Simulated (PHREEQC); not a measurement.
A solution holds 1.6 mol KCl, 0.11 mol MgSO4 and 1.6 mol KBr per kg of water, at 25 °C. Closed to the air; pH follows from the charge balance.

Equilibrium calculation in PHREEQC: Pitzer model, pitzer.dat.

### Question
Give the saturation index SI = log(IAP/K) of Arcanite (K2SO4), Kainite (KMgClSO4:3H2O), Sylvite (KCl), Hexahydrite (MgSO4:6H2O), Leonite (K2Mg(SO4)2:4H2O), before anything precipitates. Which could form?

### Answer
Arcanite -0.20; Kainite -3.65; Sylvite -0.67; Hexahydrite -2.66; Leonite -2.22. All of them are undersaturated.
